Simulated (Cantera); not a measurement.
Cantera with NASA thermochemical tables; ideal gases at 1 bar, condensed phases pure. Values are per mole of reaction as written; species without (g) are pure solids or liquids, kept so even where they would boil at 1 bar. TiO: taken at fixed stoichiometry.

O₂(g) + TiCl₄ = TiO₂ + 2 Cl₂(g)

| T (K) | ΔH° (kJ) | ΔS° (J/K) | ΔG° (kJ) | log10 K |
|---|---|---|---|---|
| 300 | -140.7 | 38.6 | -152.3 | 26.51 |
| 398 | -145.3 | 25.3 | -155.3 | 20.39 |
| 423 | -146.3 | 22.7 | -155.9 | 19.26 |
| 448 | -147.3 | 20.4 | -156.5 | 18.24 |
| 473 | -148.3 | 18.2 | -157.0 | 17.33 |
| 498 | ? | ? | ? | ? |
| 523 | ? | ? | ? | ? |
| 548 | -151.2 | 12.5 | -158.1 | 15.07 |

Problem. Some entries are withheld; supply them.

Solution. 
- 498, ΔH° (kJ): -149.3
- 498, ΔS° (J/K): 16.2
- 498, ΔG° (kJ): -157.4
- 498, log10 K: 16.51
- 523, ΔH° (kJ): -150.3
- 523, ΔS° (J/K): 14.3
- 523, ΔG° (kJ): -157.8
- 523, log10 K: 15.76
